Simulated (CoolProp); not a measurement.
A single-stage vapour-compression cycle with the fluid: evaporating at 262.15 K (dew point), condensing at 331.15 K (bubble point), superheat 10 K, subcooling 2 K, compressor efficiency 0.8, no pressure losses. The same conditions are run with several fluids, on thermodynamics alone (safety and materials aside).

The numbers come from the reference Helmholtz-energy equation of state of each fluid (R507A: Lemmon 2003; R1336mzz(E): Akasaka 2023; CH2F2 (R32): Tillner-Roth 1997; R124: de Vries 1995; CF3OCH3 (HFE-143m): Akasaka 2012; vinyl chloride: Thol 2022) in CoolProp. Blends and air are pseudo-pure fits.

| fluid | cooling COP | pressure ratio | discharge temperature (K) | refrigerating effect (kJ/kg) | volumetric capacity (kJ/m³) |
|---|---|---|---|---|---|
| R507A | 1.61 | 6.50 | 354.4 | 77.3 | 1640 |
| R1336mzz(E) | 2.00 | 12.3 | 335.3 | 87.3 | 285 |
| CH2F2 (R32) | 1.95 | 6.69 | 414.6 | 212 | 3070 |
| R124 | 2.10 | 9.00 | 347.3 | 96.4 | 638 |
| CF3OCH3 (HFE-143m) | 2.03 | 8.00 | 351.4 | 116 | 931 |
| vinyl chloride | 2.38 | 8.35 | 398.7 | 258 | 836 |
